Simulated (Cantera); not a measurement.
Standard-state values (1 bar) from the NASA 1993 polynomials, evaluated with Cantera. Values are per mole of reaction as written; species without (g) are pure solids or liquids, kept so even where they would boil at 1 bar.

8 NH3(g) + 3 Cl2(g) = N2(g) + 6 NH4Cl

```
T (K)  ΔH° (kJ)  ΔS° (J/K)  ΔG° (kJ)  log10 K
-----  --------  ---------  --------  -------
300     -1519.5    -1448.9   -1084.8   188.88
350           ?          ?         ?        ?
375     -1505.3    -1406.8    -977.7   136.19
400           ?          ?         ?        ?
425     -1493.7    -1377.8    -908.1   111.61
450     -1487.2    -1363.1    -873.9   101.43
475     -1459.4    -1302.4    -840.8    92.46
500     -1456.3    -1296.0    -808.3    84.44
525     -1453.0    -1289.5    -776.0    77.21
550     -1449.4    -1282.8    -743.8    70.64
575           ?          ?         ?        ?
```

Task: Some entries are withheld; supply them.

Result: 
- 350, ΔH° (kJ): -1510.5
- 350, ΔS° (J/K): -1421.1
- 350, ΔG° (kJ): -1013.1
- 350, log10 K: 151.19
- 400, ΔH° (kJ): -1499.7
- 400, ΔS° (J/K): -1392.4
- 400, ΔG° (kJ): -942.7
- 400, log10 K: 123.11
- 575, ΔH° (kJ): -1445.6
- 575, ΔS° (J/K): -1276.0
- 575, ΔG° (kJ): -711.8
- 575, log10 K: 64.66
